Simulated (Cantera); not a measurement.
Mixture: 3.90 % C₂H₄, 18.9 % O₂, 77.2 % N₂, at 1300000 Pa, adiabatic and at constant pressure. Ignition delay is the time to a rise of 400 K.

Detailed kinetics in Cantera: GRI-Mech 3.0 (53 species, 325 reactions). GRI-Mech 3.0 was tuned for natural gas; its chemistry of ethylene as a main component is partial and can be far from experiment. The pressure lies above the range GRI-Mech 3.0 was tuned for (to about 10 atm). Where the delays flatten at high temperature, the 400 K rule measures the pace of heat release, not the induction time.

Q: Predict: delay at 1275 K; delay at 1375 K; delay at 1475 K; delay at 1575 K; delay at 1675 K; apparent activation energy between 1625 and 1725 K.

A: 
| Quantity | Result |
|---|---|
| delay at 1275 K | 0.202 ms |
| delay at 1375 K | 28.4 µs |
| delay at 1475 K | 7.66 µs |
| delay at 1575 K | 3.74 µs |
| delay at 1675 K | 2.30 µs |
| apparent activation energy between 1625 and 1725 K | 98 kJ/mol |
